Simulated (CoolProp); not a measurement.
A single-stage vapour-compression cycle with the fluid: evaporating at 324.15 K (dew point), condensing at 392.15 K (bubble point), superheat 10 K, subcooling 2 K, compressor efficiency 0.6, no pressure losses. The same conditions are run with several fluids, on thermodynamics alone (safety and materials aside).

The numbers come from the reference Helmholtz-energy equation of state of each fluid (neopentane: Lemmon 2006; acetone: Lemmon 2006; R11: Jacobsen 1992; cis-2-butene: Lemmon 2005; n-heptane: Span 2003; cyclopentane: Gedanitz 2015) in CoolProp.

```tsv
fluid	cooling COP	pressure ratio	discharge temperature (K)	refrigerating effect (kJ/kg)	volumetric capacity (kJ/m³)
neopentane	1.50	4.38	392.1	119	1250
acetone	2.31	6.96	444.2	368	681
R11	2.15	[?]	[?]	[?]	1450
cis-2-butene	1.88	4.44	416.1	[?]	2130
n-heptane	2.00	9.10	392.1	202	146
cyclopentane	2.20	5.95	[?]	261	731
```

**Question.** Some entries are withheld; supply them.

**Answer.** 
- R11, pressure ratio: 4.99
- R11, discharge temperature (K): 430.4
- R11, refrigerating effect (kJ/kg): 114
- cis-2-butene, refrigerating effect (kJ/kg): 207
- cyclopentane, discharge temperature (K): 417.2

The compression ends wet for: neopentane; n-heptane.
